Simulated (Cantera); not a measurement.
Feed: 1 mol CHF3, 1.4 mol H2, at 2598 K and 0.290 bar.

Equilibrium computed with Cantera from the NASA thermochemical tables; the gas is ideal and each condensed phase is pure. Candidate condensed phases: C, C6H6, C7H8, C8H18; 95 gas species. Rates play no part.

Base state: HF 0.872, H2 0.103, H 0.0227, C2H2 (acetylene) 0.00167, F 0.000512, C2H 3.21e-5, CF 2.23e-5, C4H2 1.11e-5 (mole fractions); condensed: C(graphite).

Problem. What changes in the equilibrium state with this change: pressure from 0.290 bar to 3.00 Pa?

Solution. 
| species | before | after |
|---|---|---|
| HF | 0.872 | 0.421 |
| H | 0.0227 | 0.326 |
| F | 0.000512 | 0.166 |
| C | 2.10e-6 | 0.0184 |
| C3 | 7.42e-6 | 0.0533 |
| H2 | 0.103 | 0.00221 |
| C2 | 6.97e-7 | 0.00552 |
| C4 | 6.73e-9 | 4.38e-5 |
| C5 | 3.33e-8 | 0.000196 |
| CF | 2.23e-5 | 0.00657 |
| C(graphite), mol | 0.988 | 0 |
